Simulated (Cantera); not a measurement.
Standard-state values (1 bar) from the NASA 1993 polynomials, evaluated with Cantera. Values are per mole of reaction as written; species without (g) are pure solids or liquids, kept so even where they would boil at 1 bar. ZrN: taken at fixed stoichiometry.

Question: Between 300 and 2125 K, where is each reaction favourable under standard conditions?
- 3 O2(g) + 2 Zr + 2 NH3(g) = 2 ZrN + 6 OH(g)
- NO2(g) + Zr = N(g) + ZrO2
- 3 H2O2(g) + 3 ZrN = N(g) + 3 ZrO2(g) + 2 NH3(g)

Answer: 
- 3 O2(g) + 2 Zr + 2 NH3(g) = 2 ZrN + 6 OH(g): ΔG° is -433 kJ at 300 K and -684 kJ at 2125 K; it stays negative (K > 1). ΔH° is -380 kJ and ΔS° 143 J/K at 2125 K.
- NO2(g) + Zr = N(g) + ZrO2: ΔG° is -636 kJ at 300 K and -535 kJ at 2125 K; it stays negative (K > 1). ΔH° is -635 kJ and ΔS° -47 J/K at 2125 K.
- 3 H2O2(g) + 3 ZrN = N(g) + 3 ZrO2(g) + 2 NH3(g): ΔG° is 865 kJ at 300 K and -37 kJ at 2125 K; it changes sign between 2025 and 2125 K. ΔH° is 940 kJ and ΔS° 460 J/K at 2125 K.
